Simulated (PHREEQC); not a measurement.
PHREEQC input (ion-association model, phreeqc.dat):

```
SOLUTION_MASTER_SPECIES
  Tma  Tma+  0  Tma  74.145  # tetramethylammonium, taken as a free cation
SOLUTION_SPECIES
  Tma+ = Tma+
    -log_k 0
    -gamma 4.0 0
SOLUTION 1
  temp 25
  units mol/kgw
  pH 7 charge
  S(6) 0.012
  Na 0.024
END
SELECTED_OUTPUT 1
  -reset false
  -pH true
  -pe true
  -ionic_strength true
  -water true
  -totals Ca F Na P S Tma S(-2) S(6)
  -molalities H+ Ca+2 Na+ SO4-2 PO4-3 F- OH- O2 HSO4- S-2
    HS- H2S HPO4-2 H2PO4- H3PO4 HF HF2- CaOH+ CaSO4 CaHSO4+
    CaPO4- CaHPO4 CaH2PO4+ NaOH NaSO4- NaHPO4- NaF Tma+
  -equilibrium_phases Hydroxyapatite Gypsum Fluorite
PRINT
  -reset false
USE solution 1
REACTION 1
  TmaF 1
  0 0.0208 0.0417 0.0625 0.0833 0.104 0.125 0.146 0.167 0.188 0.208 0.229 0.25 moles
EQUILIBRIUM_PHASES 1
  Hydroxyapatite 0 0.2
  Gypsum 0 0
  Fluorite 0 0
  O2(g) -0.68 10
END
```

Selected output (columns that matter, 12 of 13 rows; (CH3)4NF added (mol) added in front):

```
(CH3)4NF added (mol)	pH	mu	Ca	F	Na	P	S	Tma	m_H+	m_Ca+2	m_Na+	m_SO4-2	Hydroxyapatite	Fluorite
0	9.2565	0.034715	2.7525e-05	0	0.024	1.6515e-05	0.012	0	6.3795e-10	1.7851e-05	0.023328	0.011318	0.19999	0
0.0208	10.659	0.055937	1.7636e-06	0.019302	0.024	0.00045064	0.012	0.0208	2.5813e-11	2.3153e-07	0.023235	0.011409	0.19985	0.00074929
0.0417	11.069	0.077978	2.5786e-06	0.037403	0.024	0.001291	0.012	0.041701	1.0198e-11	7.1596e-08	0.023144	0.011465	0.19957	0.0021491
0.0625	11.303	0.10083	3.4062e-06	0.054214	0.024001	0.0024886	0.012	0.062502	6.0406e-12	3.8478e-08	0.023062	0.011508	0.19917	0.0041441
0.0833	11.463	0.12485	4.1301e-06	0.069728	0.024001	0.0040754	0.012001	0.083304	4.215e-12	2.5808e-08	0.022991	0.011542	0.19864	0.0067878
0.104	11.584	0.15006	4.7451e-06	0.083827	0.024001	0.0060565	0.012001	0.10401	3.2221e-12	1.9557e-08	0.022933	0.01157	0.19798	0.010089
0.146	11.76	0.20527	5.7108e-06	0.10846	0.024002	0.01127	0.012001	0.14601	2.1805e-12	1.3661e-08	0.022847	0.011615	0.19624	0.018777
0.167	11.827	0.23478	6.0766e-06	0.11896	0.024002	0.01442	0.012001	0.16701	1.8818e-12	1.2139e-08	0.022817	0.011633	0.19519	0.024026
0.188	11.884	0.26541	6.3803e-06	0.12842	0.024002	0.017883	0.012001	0.18802	1.6582e-12	1.1065e-08	0.022794	0.011648	0.19404	0.029795
0.208	11.933	0.29548	6.6214e-06	0.13658	0.024002	0.021435	0.012001	0.20802	1.492e-12	1.0306e-08	0.022778	0.011661	0.19286	0.035714
0.229	11.977	0.32788	6.8327e-06	0.14438	0.024003	0.025397	0.012001	0.22902	1.3518e-12	9.6947e-09	0.022764	0.011673	0.19154	0.042318
0.25	12.018	0.36103	7.0085e-06	0.15148	0.024003	0.029567	0.012001	0.25003	1.237e-12	9.2137e-09	0.022754	0.011684	0.19015	0.049266
```

(CH3)4N+ isn't in the database: it is added as a free cation with an ion size of 4 Å.
